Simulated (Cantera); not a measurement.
A Cantera script and what it prints.

```python
import numpy as np
import cantera as ct

gas_names = """
    C CCL CCL2 CCL3 CCL4 CH CHCL CHCL3 CH2 CH2CL2 CH3 CH3CL CH4 C2 C2CL2 C2CL4 C2CL6 C2H C2HCL
    C2H2,acetylene C2H2,vinylidene C2H3,vinyl C2H4 C2H5 C2H6 C3 C3H3,propargyl C3H4,allene C3H4,propyne
    C3H4,cyclo- C3H5,allyl C3H6,propylene C3H6,cyclo- C3H7,n-propyl C3H7,i-propyl C3H8 C4 C4H2
    C4H4,1,3-cyclo- C4H6,butadiene C4H6,2-butyne C4H6,cyclo- C4H8,1-butene C4H8,cis2-buten
    C4H8,tr2-butene C4H8,isobutene C4H8,cyclo- C4H9,n-butyl C4H9,i-butyl C4H9,s-butyl C4H9,t-butyl
    C4H10,isobutane C4H10,n-butane C5 C5H6,1,3cyclo- C5H8,cyclo- C5H10,1-pentene C5H10,cyclo-
    C5H11,pentyl C5H11,t-pentyl C5H12,n-pentane C5H12,i-pentane CH3C(CH3)2CH3 C6H2 C6H5,phenyl C6H6
    C6H10,cyclo- C6H12,1-hexene C6H12,cyclo- C6H13,n-hexyl C7H7,benzyl C7H8 C7H14,1-heptene
    C7H15,n-heptyl C7H16,n-heptane C8H8,styrene C8H10,ethylbenz C8H16,1-octene C8H17,n-octyl
    C8H18,isooctane C8H18,n-octane C9H19,n-nonyl C10H8,naphthale C10H21,n-decyl C12H9,o-bipheny
    C12H10,bipheny CL CL2 H HCL H2
""".split()
cond_names = """
    C(gr) C6H6(L) C7H8(L) C8H18(L),n-octa
""".split()


def load(file, names, dense=False):
    # The tables refer to 1 bar. Condensed volumes are neglected.
    table = {s.name: s for s in ct.Species.list_from_file(file)}
    out = []
    for n in names:
        d = dict(table[n].input_data)
        d["thermo"] = dict(d["thermo"], **{"reference-pressure": 1e5})
        if dense:
            d["equation-of-state"] = {"model": "constant-volume", "density": "1e6 g/cm^3"}
        out.append(ct.Species.from_dict(d))
    return out


gas = ct.Solution(thermo="ideal-gas", species=load("nasa_gas.yaml", gas_names))
cond = {s.name: ct.Solution(thermo="fixed-stoichiometry", species=[s], name=s.name)
        for s in load("nasa_condensed.yaml", cond_names, dense=True)}
atoms = {
    'CCl4': {'C': 1, 'CL': 4},
    'H2': {'H': 2},
}
top_T = {'C(gr)': 4500}  # K; cautious upper limits of use, not melting points


def equilibrate(T, P, feed):
    n = {}
    for name, mol in feed.items():
        for a, k in atoms[name].items():
            n[a] = n.get(a, 0.0) + k * mol
    gas.TPX = T, P, n
    mass = sum(n.values()) * gas.mean_molecular_weight
    gas.equilibrate("TP")
    valid = [c for c in cond.values() if c.min_temp <= T <= top_T.get(c.name, c.max_temp)]
    mix = ct.Mixture([(gas, mass / gas.mean_molecular_weight)] + [(c, 0.0) for c in valid])
    mix.T, mix.P = T, P
    mix.equilibrate("TP", solver="vcs", rtol=1e-11, max_steps=5000)
    return mix


results = []
feed = {'CCl4': 1, 'H2': 0.93}  # mol
T = 2898  # K
P = 1.3  # Pa
mix = equilibrate(T, P, feed)
results.append((T, P, feed, dict(zip(mix.species_names, mix.species_moles))))
print(gas.report(threshold=1e-06))
for i in range(1, mix.n_phases):
    print(f"{mix.phase(i).name:16s} {mix.phase_moles(i):12.5e} mol")
```

Result:

```
       temperature   2898 K
          pressure   1.3 Pa
           density   1.2437e-06 kg/m^3
  mean mol. weight   23.052 kg/kmol
   phase of matter   gas

                          1 kg             1 kmol
                     ---------------   ---------------
          enthalpy        1.2333e+07        2.8431e+08  J
   internal energy        1.1288e+07        2.6021e+08  J
           entropy             13112        3.0225e+05  J/K
    Gibbs function       -2.5664e+07       -5.9162e+08  J
 heat capacity c_p            926.07             21348  J/K
 heat capacity c_v            565.38             13033  J/K

                      mass frac. Y      mole frac. X     chem. pot. / RT
                     ---------------   ---------------   ---------------
                 C          0.063617            0.1221           -6.0734
               CCL        4.3575e-06        2.1164e-06            -36.37
                CH        1.1539e-06        2.0431e-06           -26.808
                C2         0.0059031         0.0056648           -12.147
               C2H        1.4772e-05        1.3605e-05           -32.881
                C3         0.0076094         0.0048681            -18.22
                C4        2.1705e-06        1.0414e-06           -24.294
                CL           0.91044           0.59203           -30.296
                 H          0.012025             0.275           -20.734
               HCL        0.00037448        0.00023678           -51.031
                H2        6.5942e-06        7.5402e-05           -41.468
     [  +80 minor]         1.487e-06        5.7242e-07

C(gr)             0.00000e+00 mol
```

Cantera equilibrium calculation (NASA polynomials, part measured and part estimated; ideal gas, pure solids and liquids).
